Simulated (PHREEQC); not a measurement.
Predominance of Ca at 25 °C: total Ca 9e-06 mol/kgw, in an inert sodium salt; pH is set by adding NaOH or an inert acid, and the ionic strength runs from 0.010 to 0.63 mol/kgw over the map. No CO2 enters from the air. The second axis is log10 of total P in mol/kgw; Ca is present as Ca, under 0.21 atm of O2. Only these solids could form: Portlandite, Hydroxyapatite.  Each point names the form that holds most of the Ca.

Computed with PHREEQC (ion-association model, wateq4f.dat).

```
log total P | pH from 1 to 13 in steps of 0.75
  -1.2 | 1 1 1 1 1 1 1 1 4 4 3 3 3 3 3 3 3
 -1.62 | 1 1 1 1 1 1 1 1 4 4 4 2 3 3 3 3 3
 -2.03 | 1 1 1 1 1 1 1 1 1 1 2 2 2 3 3 3 2
 -2.45 | 1 1 1 1 1 1 1 1 1 1 2 2 2 2 3 2 2
 -2.87 | 1 1 1 1 1 1 1 1 1 1 1 2 2 2 2 2 2
 -3.28 | 1 1 1 1 1 1 1 1 1 1 1 2 2 2 2 2 2
  -3.7 | 1 1 1 1 1 1 1 1 1 1 1 2 2 2 2 2 2
 -4.12 | 1 1 1 1 1 1 1 1 1 1 1 1 2 2 2 2 2
 -4.53 | 1 1 1 1 1 1 1 1 1 1 1 1 2 2 2 2 2
 -4.95 | 1 1 1 1 1 1 1 1 1 1 1 1 1 2 2 2 2
 -5.37 | 1 1 1 1 1 1 1 1 1 1 1 1 1 2 2 2 2
 -5.78 | 1 1 1 1 1 1 1 1 1 1 1 1 1 1 1 1 1
  -6.2 | 1 1 1 1 1 1 1 1 1 1 1 1 1 1 1 1 1
```

Key: 1 = Ca+2, 2 = Hydroxyapatite (solid), 3 = CaPO4-, 4 = CaHPO4 (aq).

Phases and species missing from the database can't appear, and slow reactions may keep a real system off this map. H3PO4, which wateq4f.dat lacks, is added to it with the constant of phreeqc.dat.
